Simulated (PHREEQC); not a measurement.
PHREEQC input (ion-association model, phreeqc.dat):

```
SOLUTION 1
  temp 25
  units mmol/kgw
  pH 7 charge
END
USE solution 1
INCREMENTAL_REACTIONS true
KINETICS 1
  Quartz
    -formula SiO2
    -m0 2.1
    -parms 72 1
  -steps 1.25e+06 1.25e+06 1.25e+06 1.25e+06 1.25e+06 1.25e+06 1.25e+06 1.25e+06 1.25e+06 1.25e+06 1.25e+06 1.25e+06 1.25e+06 1.25e+06 1.25e+06 1.25e+06
  -cvode true
EQUILIBRIUM_PHASES 1
  O2(g) -0.68 10
SELECTED_OUTPUT 1
  -reset false
  -pH true
  -pe true
  -ionic_strength true
  -water true
  -kinetic_reactants Quartz
  -totals Si
  -molalities H+ H4SiO4 OH- O2 H3SiO4- H2SiO4-2
  -saturation_indices Quartz
PRINT
  -reset false
END
```

Selected output (columns that matter, 16 of 16 rows; time (s) added in front):

```
time (s)	pH	mu	Si	m_H+	m_H4SiO4	m_OH-	si_Quartz	dk_Quartz
1.25e+06	6.9858	1.0337e-07	3.7692e-06	1.0337e-07	3.7638e-06	9.7993e-08	-1.444	-3.7692e-06
2.5e+06	6.9752	1.0593e-07	7.4027e-06	1.0593e-07	7.3924e-06	9.5627e-08	-1.1508	-3.6335e-06
3.75e+06	6.9654	1.0833e-07	1.0905e-05	1.0833e-07	1.089e-05	9.3501e-08	-0.9825	-3.5026e-06
5e+06	6.9564	1.1061e-07	1.4282e-05	1.1061e-07	1.4263e-05	9.158e-08	-0.8654	-3.3765e-06
6.25e+06	6.948	1.1276e-07	1.7537e-05	1.1276e-07	1.7514e-05	8.9836e-08	-0.7762	-3.2549e-06
7.5e+06	6.9403	1.1479e-07	2.0674e-05	1.1479e-07	2.0648e-05	8.8245e-08	-0.7047	-3.1377e-06
8.75e+06	6.933	1.1671e-07	2.3699e-05	1.1672e-07	2.3669e-05	8.6789e-08	-0.6454	-3.0247e-06
1e+07	6.9263	1.1854e-07	2.6615e-05	1.1854e-07	2.6582e-05	8.5452e-08	-0.595	-2.9158e-06
1.125e+07	6.92	1.2028e-07	2.9426e-05	1.2028e-07	2.939e-05	8.422e-08	-0.5514	-2.8107e-06
1.25e+07	6.9141	1.2193e-07	3.2135e-05	1.2193e-07	3.2096e-05	8.3081e-08	-0.5131	-2.7095e-06
1.375e+07	6.9085	1.235e-07	3.4747e-05	1.235e-07	3.4706e-05	8.2025e-08	-0.4792	-2.6119e-06
1.5e+07	6.9033	1.2499e-07	3.7265e-05	1.2499e-07	3.7221e-05	8.1045e-08	-0.4488	-2.5178e-06
1.625e+07	6.8984	1.2642e-07	3.9692e-05	1.2641e-07	3.9646e-05	8.0133e-08	-0.4214	-2.4271e-06
1.75e+07	6.8937	1.2777e-07	4.2032e-05	1.2777e-07	4.1983e-05	7.9282e-08	-0.3965	-2.3397e-06
1.875e+07	6.8894	1.2907e-07	4.4287e-05	1.2907e-07	4.4237e-05	7.8487e-08	-0.3738	-2.2554e-06
2e+07	6.8852	1.303e-07	4.6461e-05	1.303e-07	4.6409e-05	7.7743e-08	-0.353	-2.1741e-06
```

Complexes and solids missing from the database can't appear.
